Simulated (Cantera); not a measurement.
Stirred combustor or abatement burner

A perfectly stirred reactor is fed with C₂H₄ : O₂ : N₂ = 1 : 5.45 : 20.5 (molar parts), equivalence ratio 0.55, at 36000 Pa; it is adiabatic with a 623 K inlet, and is followed from long to short residence time, starting on the burning branch (τ in s: 0.2, 0.061, 0.018, 0.0055, 0.0017, 0.0005, 0.00015, 4.5e-05, 1.4e-05).

Computed with Cantera and GRI-Mech 3.0 (53 species, 325 reactions). GRI-Mech 3.0 was tuned for natural gas; its chemistry of ethylene as a main component is partial and can be far from experiment.

```tsv
τ (s)	T (K)	x C₂H₄	x O₂	x H	x C₂H₆	x CH₃
0.20	1940	2.28e-6	0.0904	0.000119	<1e-12	1.99e-7
0.061	1918	4.58e-6	0.0905	0.000333	<1e-12	4.59e-7
0.018	1878	9.33e-6	0.0909	0.000927	3.07e-12	1.04e-6
0.0055	1816	1.99e-5	0.0915	0.00221	1.35e-11	2.32e-6
0.0017	1735	4.79e-5	0.0930	0.00432	8.13e-11	5.53e-6
0.00050	1635	0.000152	0.0972	0.00646	9.32e-10	1.63e-5
0.00015	1504	0.000894	0.111	0.00531	5.23e-8	8.00e-5
4.5e-5	623	0.0371	0.202	<1e-12	<1e-12	<1e-12
1.4e-5	623	0.0371	0.202	<1e-12	<1e-12	<1e-12
```
x: mole fraction; the columns are a selection and need not sum to one.
